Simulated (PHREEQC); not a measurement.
Part of a PHREEQC output (ion-association model, wateq4f.dat) (species under 1e-09 mol/kgw left out):

```
Initial solution 1.

-----------------------------Solution composition------------------------------

	Elements           Molality       Moles

	F                 2.742e-01   2.742e-01
	N(-3)             7.100e-03   7.100e-03

----------------------------Description of solution----------------------------

                                       pH  =   2.134      Charge balance
                                       pe  =   4.000
                        Activity of water  =   0.995
                 Ionic strength (mol/kgw)  =   1.537e-02
                       Mass of water (kg)  =   1.000e+00
                 Total alkalinity (eq/kg)  =  -2.671e-01
                       Temperature (°C)  =  80.00
                  Electrical balance (eq)  =  -3.089e-15
 Percent error, 100*(Cat-|An|)/(Cat+|An|)  =  -0.00
                               Iterations  =  10
                                  Total H  = 1.113079e+02
                                  Total O  = 5.550622e+01

----------------------------Distribution of species----------------------------

                                               Log       Log       Log    mole V
   Species          Molality    Activity  Molality  Activity     Gamma  cm³/mol

   H+              8.275e-03   7.351e-03    -2.082    -2.134    -0.051      0.00
   H2O             5.551e+01   9.955e-01     1.744    -0.002     0.000     18.54
F             2.742e-01
   HF              2.219e-01   2.227e-01    -0.654    -0.652     0.002     (0)
   H2F2            1.470e-02   1.475e-02    -1.833    -1.831     0.002     (0)
   F-              7.866e-03   6.824e-03    -2.104    -2.166    -0.062     (0)
   HF2-            7.508e-03   6.513e-03    -2.124    -2.186    -0.062     (0)
N(-3)         7.100e-03
   NH4+            7.100e-03   6.178e-03    -2.149    -2.209    -0.060     (0)
   NH3             1.242e-08   1.242e-08    -7.906    -7.906     0.000     (0)

------------------------------Saturation indices-------------------------------

  Phase               SI** log IAP   log K(353 K,   1 atm)

  H2(g)           -12.27    -15.62   -3.35  H2
  H2O(g)           -0.31     -0.00    0.31  H2O
  NH3(g)           -8.74     -7.91    0.84  NH3
  O2(g)           -43.06    -46.16   -3.11  O2

**For a gas, SI = log10(fugacity). Fugacity = pressure * phi / 1 atm.
  For ideal gases, phi = 1.
```

Task: What share of the F does its main species hold, and what mean charge does dissolved F carry?

Result: HF holds 81 % of the F; over all its species the charge per F is -0.06.

No solid was allowed to form. Species that the database lacks are ignored. wateq4f.dat counts part of the HF as a dimer, H2F2, which phreeqc.dat doesn't know; its constant is uncertain. Away from 25 °C the constants follow the database's enthalpies or fits; those with neither stay at their 25 °C values. Rows of some solids may be left out of the saturation table. The pe isn't typed and stays at its default of 4, so the indices of metals, sulfur and redox gases mean little. Solids whose constants lack an enthalpy keep their 25 °C log K in the table.
